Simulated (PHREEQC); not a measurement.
Part of a PHREEQC output (ion-association model, wateq4f.dat) (species under 1e-09 mol/kgw left out):

```
Initial solution 1.

-----------------------------Solution composition------------------------------

	Elements           Molality       Moles

	C(4)              3.900e-03   3.900e-03
	Cs                7.800e-03   7.800e-03
	N(-3)             8.200e-03   8.200e-03
	S(6)              4.100e-03   4.100e-03

----------------------------Description of solution----------------------------

                                       pH  =   9.189      Charge balance
                                       pe  =   4.000
                        Activity of water  =   1.000
                 Ionic strength (mol/kgw)  =   1.667e-02
                       Mass of water (kg)  =   1.000e+00
                 Total alkalinity (eq/kg)  =   7.800e-03
                       Total CO2 (mol/kg)  =   3.900e-03
                       Temperature (°C)  =  25.00
                  Electrical balance (eq)  =   7.737e-12
 Percent error, 100*(Cat-|An|)/(Cat+|An|)  =   0.00
                               Iterations  =   5
                                  Total H  = 1.110453e+02
                                  Total O  = 5.553433e+01

----------------------------Distribution of species----------------------------

                                               Log       Log       Log    mole V
   Species          Molality    Activity  Molality  Activity     Gamma  cm³/mol

   OH-             1.764e-05   1.546e-05    -4.754    -4.811    -0.057     (0)
   H2O             5.551e+01   9.996e-01     1.744    -0.000     0.000     18.07
C(4)          3.900e-03
   HCO3-           3.526e-03   3.116e-03    -2.453    -2.506    -0.054     (0)
   CO3-2           3.698e-04   2.258e-04    -3.432    -3.646    -0.214     (0)
   CO2             4.521e-06   4.538e-06    -5.345    -5.343     0.002     (0)
Cs            7.800e-03
   Cs+             7.800e-03   6.860e-03    -2.108    -2.164    -0.056     (0)
N(-3)         8.200e-03
   NH4+            4.543e-03   3.996e-03    -2.343    -2.398    -0.056     (0)
   NH3             3.517e-03   3.517e-03    -2.454    -2.454     0.000     (0)
   NH4SO4-         1.398e-04   1.234e-04    -3.854    -3.909    -0.054     (0)
S(6)          4.100e-03
   SO4-2           3.960e-03   2.397e-03    -2.402    -2.620    -0.218     (0)
   NH4SO4-         1.398e-04   1.234e-04    -3.854    -3.909    -0.054     (0)

------------------------------Saturation indices-------------------------------

  Phase               SI** log IAP   log K(298 K,   1 atm)

  CO2(g)           -3.88     -5.34   -1.47  CO2
  H2(g)           -26.38    -29.53   -3.15  H2
  H2O(g)           -1.51     -0.00    1.51  H2O
  NH3(g)           -4.22     -2.45    1.77  NH3
  O2(g)           -30.43    -33.33   -2.89  O2

**For a gas, SI = log10(fugacity). Fugacity = pressure * phi / 1 atm.
  For ideal gases, phi = 1.
```

### Question
What share of the S does its main species hold, and what mean charge does dissolved S carry?

### Answer
SO4-2 holds 97 % of the S; over all its species the charge per S is -1.97.

Precipitation was switched off in this run. Rows of some solids may be left out of the saturation table. The pe isn't typed and stays at its default of 4, so the indices of metals, sulfur and redox gases mean little.
